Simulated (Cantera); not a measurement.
A Cantera script and its output.

```python
import numpy as np
import cantera as ct

gas = ct.Solution("gri30.yaml")
gas.TPX = 1048, 66000, {'C2H4': 1, 'O2': 6.67, 'N2': 25.1}
reactor = ct.IdealGasReactor(gas, energy="on", clone=False)
net = ct.ReactorNet([reactor])
net.rtol, net.atol = 1e-08, 1e-16
show = ['C2H4', 'O2', 'CH2O', 'H2O2', 'H', 'N2O']
times = np.geomspace(7e-06, 0.4, 13)

steps = ct.SolutionArray(gas, extra=["t"])
rows = []
print(f"{'t/s':>10s}{'T/K':>9s}{'P/Pa':>11s}" + "".join(f"{s:>11s}" for s in show))
for t in times:
    while net.time < t:
        t_next = net.step()
        steps.append(gas.state, t=t_next)
    rows.append([np.interp(t, steps.t, y) for y in (steps.T, steps.P, *steps(*show).X.T)])
    print(f"{t:10.3e}{rows[-1][0]:9.1f}{rows[-1][1]:11.4g}" + "".join(f"{x:11.3e}" for x in rows[-1][2:]))
rate = np.gradient(steps.T, steps.t)
print("integrator steps:", len(steps.t))
if steps.T.max() > steps.T[0] + 200:
    print(f"time of steepest temperature rise: {steps.t[rate.argmax()]:.4e} s")
gas.TPX = 1048, 66000, {'C2H4': 1, 'O2': 6.67, 'N2': 25.1}
gas.equilibrate("UV")
print(f"equilibrium (UV): T = {gas.T:.1f} K  " + "  ".join(f"{s} {gas[s].X[0]:.3e}" for s in show))
```

Output:

```
       t/s      T/K       P/Pa       C2H4         O2       CH2O       H2O2          H        N2O
 7.000e-06   1048.0    6.6e+04  3.052e-02  2.035e-01  4.947e-16  1.395e-28  5.345e-16  4.644e-19
 1.744e-05   1048.0    6.6e+04  3.052e-02  2.035e-01  1.769e-15  3.549e-27  1.021e-15  1.157e-18
 4.344e-05   1048.0    6.6e+04  3.052e-02  2.035e-01  6.973e-15  1.278e-25  1.709e-15  2.883e-18
 1.082e-04   1048.0    6.6e+04  3.052e-02  2.035e-01  2.634e-14  3.761e-24  2.280e-15  7.183e-18
 2.696e-04   1048.0    6.6e+04  3.052e-02  2.035e-01  9.008e-14  1.018e-22  2.896e-15  1.791e-17
 6.717e-04   1048.0    6.6e+04  3.052e-02  2.035e-01  3.382e-13  2.873e-21  4.662e-15  4.470e-17
 1.673e-03   1048.0    6.6e+04  3.052e-02  2.035e-01  1.812e-12  1.340e-19  1.257e-14  1.123e-16
 4.169e-03   1048.0    6.6e+04  3.052e-02  2.035e-01  2.300e-11  2.831e-17  1.048e-13  3.029e-16
 1.038e-02   1048.0    6.6e+04  3.052e-02  2.035e-01  3.869e-09  8.424e-13  1.619e-11  5.880e-15
 2.587e-02   2349.2  1.485e+05  8.785e-31  1.098e-01  5.371e-13  1.164e-07  2.038e-04  7.393e-07
 6.445e-02   2336.3  1.476e+05  6.464e-31  1.070e-01  4.773e-13  1.114e-07  1.866e-04  7.450e-07
 1.606e-01   2328.4  1.471e+05  5.314e-31  1.053e-01  4.432e-13  1.084e-07  1.767e-04  7.603e-07
 4.000e-01   2327.4  1.471e+05  5.194e-31  1.051e-01  4.394e-13  1.081e-07  1.755e-04  7.626e-07
integrator steps: 1869
time of steepest temperature rise: 1.7438e-02 s
equilibrium (UV): T = 2327.4 K  C2H4 6.828e-31  O2 1.051e-01  CH2O 4.394e-13  H2O2 1.081e-07  H 1.755e-04  N2O 7.626e-07
```

Computed with Cantera and GRI-Mech 3.0 (53 species, 325 reactions). GRI-Mech 3.0 was tuned for natural gas; its chemistry of ethylene as a main component is partial and can be far from experiment.
